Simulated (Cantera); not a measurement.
# Dilute partial oxidation

An isothermal, constant-pressure homogeneous reactor starts with 1.76 % C₂H₆, 0.216 % O₂, 98.0 % N₂, equivalence ratio 29, at 1375 K and 1.20 bar.

Computed with Cantera and GRI-Mech 3.0 (53 species, 325 reactions). GRI-Mech 3.0 stops at C3 and has no aromatics, soot or wall deposition, so with more carbon than oxygen in the feed, carbon stays in small species such as C2H2 where larger ones or solid carbon would form.

```
t (s)       x C₂H₆      x O₂      x NO    x H₂O₂     x CH₄    x C₂H₂   x CH₂CO
--------  --------  --------  --------  --------  --------  --------  --------
0.000200    0.0159   0.00212  1.05e-10   6.80e-9  0.000190   1.12e-5   2.05e-6
0.000534    0.0122   0.00199  3.88e-10   1.33e-8  0.000655  0.000142   2.45e-5
0.00143    0.00498   0.00152   1.18e-9   1.82e-8   0.00180   0.00118  0.000156
0.00381   0.000419  0.000628   2.94e-9   5.57e-9   0.00303   0.00502  0.000250
0.0102     3.68e-5  0.000250   2.91e-9   1.38e-9   0.00341   0.00862  0.000120
0.0271     1.02e-5  0.000113   2.61e-9  4.28e-10   0.00355    0.0110   3.86e-5
0.0724     3.69e-6   4.99e-5   2.41e-9  1.29e-10   0.00360    0.0125   9.75e-6
0.193      1.45e-6   1.85e-5   2.24e-9  3.36e-11   0.00361    0.0132   2.32e-6
0.516      8.05e-7   3.86e-6   2.04e-9  5.67e-12   0.00361    0.0133   4.61e-7
1.38       6.85e-7   1.33e-7   1.70e-9    <1e-12   0.00360    0.0134   1.13e-7
3.68       6.70e-7  2.08e-11   1.06e-9    <1e-12   0.00355    0.0134   1.00e-7
9.82       6.44e-7    <1e-12  2.98e-10    <1e-12   0.00344    0.0134   9.81e-8
26.2       5.93e-7    <1e-12  1.07e-11    <1e-12   0.00323    0.0135   9.32e-8
70.0       5.33e-7    <1e-12    <1e-12    <1e-12   0.00295    0.0135   8.21e-8
```
x: mole fraction; the columns are a selection and need not sum to one.

Equilibrium at this temperature and pressure: C₂H₆ 1.25e-7, O₂ <1e-12, NO <1e-12, H₂O₂ <1e-12, CH₄ 0.00146, C₂H₂ 0.00282, CH₂CO 1.14e-9 (gas phase only).
